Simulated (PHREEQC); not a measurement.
A PHREEQC input (ion-association model, wateq4f.dat):

```
SOLUTION 1
  temp 60
  units mg/L
  pH 7.25
  pe 2.3
  Na 0.223
  K 0.407
  Ca 176
  Mg 27.8
  Cl 168
  S(6) 103 as SO4
  Alkalinity 238 as HCO3
  Li 0.0484
  Ba 0.303
END
USE solution 1
EQUILIBRUM_PHASES 1
  Quartz 0 0.5
  CO2(g) -2.5 10
END
```

The run finishes with these warnings:
```
WARNING: Unknown input, no keyword has been specified.
WARNING: 	  Quartz 0 0.5
WARNING: 	  CO2(g) -2.5 10
```

Its last state differs from that of the intended input:

| quantity | as run | intended |
|---|---|---|
| pH | 7.25 | 8.02 |
| ionic strength (mol/kgw) | 0.0155 | 0.0151 |
| CaCO3 (mol/kgw) | 4.27e-5 | 0.000216 |
| CaHCO3+ (mol/kgw) | 0.000144 | 0.000123 |
| CO2 (mol/kgw) | 0.000348 | 5.18e-5 |
| CO3-2 (mol/kgw) | 6.78e-6 | 3.51e-5 |
| SI of Barite (BaSO4) | +0.26 | +0.27 |
| SI of Magnesite (MgCO3) | -0.11 | +0.60 |

The fault: the keyword misspelt. The line should read `EQUILIBRIUM_PHASES 1` where the input has `EQUILIBRUM_PHASES 1`.
